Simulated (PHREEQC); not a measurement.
PHREEQC input (ion-association model, wateq4f.dat):

```
SOLUTION 1
  temp 25
  units mmol/kgw
  pH 7 charge
  Cl 29.082
  Na 0.082
  K 4
END
```

Output (species under 1e-10 mol/kgw left out):

```
Initial solution 1.

-----------------------------Solution composition------------------------------

	Elements           Molality       Moles

	Cl                2.908e-02   2.908e-02
	K                 4.000e-03   4.000e-03
	Na                8.200e-05   8.200e-05

----------------------------Description of solution----------------------------

                                       pH  =   1.660      Charge balance
                                       pe  =   4.000
                        Activity of water  =   0.999
                 Ionic strength (mol/kgw)  =   2.908e-02
                       Mass of water (kg)  =   1.000e+00
                 Total alkalinity (eq/kg)  =  -2.500e-02
                       Temperature (°C)  =  25.00
                  Electrical balance (eq)  =   1.758e-17
 Percent error, 100*(Cat-|An|)/(Cat+|An|)  =   0.00
                               Iterations  =   9
                                  Total H  = 1.110374e+02
                                  Total O  = 5.550622e+01

----------------------------Distribution of species----------------------------

                                               Log       Log       Log    mole V
   Species          Molality    Activity  Molality  Activity     Gamma  cm³/mol

   H+              2.500e-02   2.188e-02    -1.602    -1.660    -0.058      0.00
   H2O             5.551e+01   9.990e-01     1.744    -0.000     0.000     18.07
Cl            2.908e-02
   Cl-             2.908e-02   2.462e-02    -1.536    -1.609    -0.072     (0)
K             4.000e-03
   K+              4.000e-03   3.387e-03    -2.398    -2.470    -0.072     (0)
Na            8.200e-05
   Na+             8.200e-05   6.997e-05    -4.086    -4.155    -0.069     (0)

------------------------------Saturation indices-------------------------------

  Phase               SI** log IAP   log K(298 K,   1 atm)

  H2(g)           -11.32    -14.47   -3.15  H2
  H2O(g)           -1.51     -0.00    1.51  H2O
  Halite           -7.35     -5.76    1.58  NaCl
  O2(g)           -60.55    -63.44   -2.89  O2

**For a gas, SI = log10(fugacity). Fugacity = pressure * phi / 1 atm.
  For ideal gases, phi = 1.
```

No solid was allowed to form. Rows of some solids may be left out of the saturation table. The pe isn't typed and stays at its default of 4, so the indices of metals, sulfur and redox gases mean little.
